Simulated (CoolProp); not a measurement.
A single-stage vapour-compression cycle with the fluid: evaporating at 279.15 K (dew point), condensing at 306.15 K (bubble point), superheat 0 K, subcooling 0 K, compressor efficiency 0.8, no pressure losses. The same conditions are run with several fluids, on thermodynamics alone (safety and materials aside).

Values from CoolProp's reference Helmholtz-energy equation of state of each fluid (isopentane: Lemmon 2006; R1234yf: Lemmon 2022; propylene: Lemmon 2013; sulfur hexafluoride: Guder 2009; trans-2-butene: Lemmon 2005; R227EA: Lemmon 2016).

| fluid | cooling COP | pressure ratio | discharge temperature (K) | refrigerating effect (kJ/kg) | volumetric capacity (kJ/m³) |
|---|---|---|---|---|---|
| isopentane | 7.45 | 2.71 | 306.1 | 299 | 424 |
| R1234yf | 6.92 | 2.20 | 307.4 | 122 | 2620 |
| propylene | 7.02 | 2.01 | 316.5 | 298 | 4360 |
| sulfur hexafluoride | 5.18 | 1.93 | 310.2 | 47.3 | 5930 |
| trans-2-butene | 7.48 | 2.44 | 312.1 | 338 | 1050 |
| R227EA | 6.83 | 2.37 | 306.1 | 90.1 | 1760 |

The compression ends wet for: isopentane; R227EA.
